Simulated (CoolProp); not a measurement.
A single-stage vapour-compression cycle with the fluid: evaporating at 218.15 K (dew point), condensing at 287.15 K (bubble point), superheat 5 K, subcooling 2 K, compressor efficiency 0.65, no pressure losses. The same conditions are run with several fluids, on thermodynamics alone (safety and materials aside).

Model: reference Helmholtz-energy equation of state of each fluid (R134a: Tillner-Roth 1994; R152A: Outcalt 1996; R1234ze(E): Thol 2016; hydrogen sulfide: Lemmon 2006; R13: Platzer 1990; R124: de Vries 1995), in CoolProp. The equations of Platzer and Polt are older, rougher fits.

```tsv
fluid	cooling COP	pressure ratio	discharge temperature (K)	refrigerating effect (kJ/kg)	volumetric capacity (kJ/m³)
R134a	1.53	…	350.8	…	185
R152A	1.58	…	381.3	250	185
R1234ze(E)	1.51	22.9	333.1	…	127
hydrogen sulfide	…	11.6	493.2	408	1010
R13	1.13	8.05	336.0	64.3	1370
R124	1.54	…	336.6	117	94.4
```

Task: Fill in the missing entries.

Result: 
- R134a, pressure ratio: 21.7
- R134a, refrigerating effect (kJ/kg): 152
- R152A, pressure ratio: 20.8
- R1234ze(E), refrigerating effect (kJ/kg): 133
- hydrogen sulfide, cooling COP: 1.50
- R124, pressure ratio: 24.8
